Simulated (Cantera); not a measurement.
## Ti + C3H8 + N2 (titanium nitride, carbide and oxide coatings)

Charge: 1 mol Ti, 0.12 mol C3H8, 170 mol N2, held at 3.10 mbar.

These are equilibrium values from Cantera (NASA tables, ideal gas, pure condensed phases), not measurements of a reactor. Candidate condensed phases: C, C6H6, C7H8, C8H18, Ti, TiC, TiN; 93 gas species. Mutual solubility and eutectic melting of coexisting phases are not modelled. TiN, TiC: taken at fixed stoichiometry. Condensed phases not in the tables: solid solutions among these carbides, nitrides and lower oxides. Rates play no part.

| T (K) | x N2 | x H2 | x H | x HCN | x HNC | x Ti | n C(graphite) | n TiN(s) | n TiC(s) |
|---|---|---|---|---|---|---|---|---|---|
| 1348 | 0.997 | 0.00281 | 2.20e-6 | 1.70e-5 | 1.65e-7 | <1e-12 | 0.357 | 1.00 | 0 |
| 1398 | 0.997 | 0.00281 | 4.50e-6 | 2.58e-5 | 3.06e-7 | <1e-12 | 0.356 | 1.00 | 0 |
| 1448 | 0.997 | 0.00280 | 8.76e-6 | 3.63e-5 | 5.14e-7 | <1e-12 | 0 | 0.646 | 0.354 |
| 1498 | 0.997 | 0.00280 | 1.63e-5 | 3.47e-5 | 5.82e-7 | <1e-12 | 0 | 0.646 | 0.354 |
| 1548 | 0.997 | 0.00279 | 2.92e-5 | 3.33e-5 | 6.53e-7 | 6.79e-12 | 0 | 0.646 | 0.354 |
| 1598 | 0.997 | 0.00278 | 5.04e-5 | 3.20e-5 | 7.28e-7 | 4.69e-11 | 0 | 0.646 | 0.354 |
| 1648 | 0.997 | 0.00276 | 8.41e-5 | 3.08e-5 | 8.05e-7 | 2.87e-10 | 0 | 0.645 | 0.355 |
| 1698 | 0.997 | 0.00274 | 0.000136 | 2.97e-5 | 8.84e-7 | 1.58e-9 | 0 | 0.645 | 0.355 |
| 1748 | 0.997 | 0.00270 | 0.000213 | 2.86e-5 | 9.64e-7 | 7.86e-9 | 0 | 0.645 | 0.355 |
| 1798 | 0.997 | 0.00264 | 0.000325 | 2.76e-5 | 1.04e-6 | 3.57e-8 | 0 | 0.645 | 0.355 |
| 1848 | 0.997 | 0.00257 | 0.000482 | 2.65e-5 | 1.12e-6 | 1.49e-7 | 0 | 0.645 | 0.355 |
| 1898 | 0.997 | 0.00246 | 0.000696 | 2.53e-5 | 1.18e-6 | 5.79e-7 | 0 | 0.644 | 0.355 |
x: gas mole fraction; n: condensed amount in mol.

From 1348 K to 1398 K the condensed part is C(graphite) + TiN(s). From 1448 K to 1898 K the condensed part is TiC(s) + TiN(s).
